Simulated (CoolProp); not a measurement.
A single-stage vapour-compression cycle with the fluid: evaporating at 309.15 K (dew point), condensing at 372.15 K (bubble point), superheat 0 K, subcooling 2 K, compressor efficiency 0.8, no pressure losses. The same conditions are run with several fluids, on thermodynamics alone (safety and materials aside).

Values from CoolProp's reference Helmholtz-energy equation of state of each fluid (chloromethane (R40): Thol 2014; tetrahydrofuran: Fiedler 2023; acetone: Lemmon 2006; dimethyl ether: Wu 2011; trans-2-butene: Lemmon 2005; isobutane: Bücker 2006).

```tsv
fluid	cooling COP	pressure ratio	discharge temperature (K)	refrigerating effect (kJ/kg)	volumetric capacity (kJ/m³)
chloromethane (R40)	2.90	4.05	424.8	250	4440
tetrahydrofuran	3.29	7.72	390.3	323	315
acetone	3.27	7.50	398.1	384	435
dimethyl ether	2.54	4.03	389.5	213	3580
trans-2-butene	2.71	4.52	373.9	211	1660
isobutane	2.27	4.08	372.2	146	1800
```

The compression ends wet for: isobutane.
